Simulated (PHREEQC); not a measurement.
Na2CO3 is added in steps, without added water, to 1 kg of water holding 38 mmol/kgw AgF, 30 mmol/kgw HNO3 and 4.5 mmol/kgw Cu(NO3)2, at 20 °C. Oxygen is held at 0.21 atm. The system is closed to CO2. Only these solids could form: Tenorite, Malachite, Cu2(OH)3NO3, Ag2O, Ag2CO3, Nahcolite, Natron, CuF2:2H2O.

Base run: PHREEQC, ion-association model, wateq4f.dat. Each further column changes one thing. The table gives pH.

```json
[
 {"Na2CO3 added (mol)": "0", "base": "2.63", "Cu(NO3)2 left out": "(withheld)", "temperature from 20 to 40 °C": "2.73", "AgF from 0.038 to 0.057 mol/kgw": "3.03", "no solid may form": "2.63"},
 {"Na2CO3 added (mol)": "0.02656", "base": "5.41", "Cu(NO3)2 left out": "5.59", "temperature from 20 to 40 °C": "5.49", "AgF from 0.038 to 0.057 mol/kgw": "5.20", "no solid may form": "6.70"},
 {"Na2CO3 added (mol)": "0.05844", "base": "8.65", "Cu(NO3)2 left out": "9.37", "temperature from 20 to 40 °C": "8.15", "AgF from 0.038 to 0.057 mol/kgw": "6.82", "no solid may form": "9.61"},
 {"Na2CO3 added (mol)": "0.085", "base": "9.64", "Cu(NO3)2 left out": "9.88", "temperature from 20 to 40 °C": "9.26", "AgF from 0.038 to 0.057 mol/kgw": "9.45", "no solid may form": "9.91"},
 {"Na2CO3 added (mol)": "0.1116", "base": "9.88", "Cu(NO3)2 left out": "10.06", "temperature from 20 to 40 °C": "9.50", "AgF from 0.038 to 0.057 mol/kgw": "(withheld)", "no solid may form": "10.06"},
 {"Na2CO3 added (mol)": "0.1434", "base": "10.03", "Cu(NO3)2 left out": "10.19", "temperature from 20 to 40 °C": "9.64", "AgF from 0.038 to 0.057 mol/kgw": "9.98", "no solid may form": "10.17"},
 {"Na2CO3 added (mol)": "0.17", "base": "10.12", "Cu(NO3)2 left out": "(withheld)", "temperature from 20 to 40 °C": "9.72", "AgF from 0.038 to 0.057 mol/kgw": "10.08", "no solid may form": "10.23"}
]
```

Complete the blanks.


- 0, Cu(NO3)2 left out: 2.65
- 0.1116, AgF from 0.038 to 0.057 mol/kgw: 9.79
- 0.17, Cu(NO3)2 left out: 10.26

wateq4f.dat counts part of the HF as a dimer, H2F2, which phreeqc.dat doesn't know; its constant is uncertain. The database's constant for dissolved Cu(OH)2 is higher than later reviews accept. At this temperature some constants are extrapolated from 25 °C, and those without enthalpy data are left unchanged. In at least one series the solution becomes supersaturated in solids that the run did not let form, among them Tenorite, Malachite, Cu2(OH)3NO3, Ag2O, Ag2CO3. Solids allowed in the column 'Cu(NO3)2 left out': Ag2O, Ag2CO3, Nahcolite, Natron.
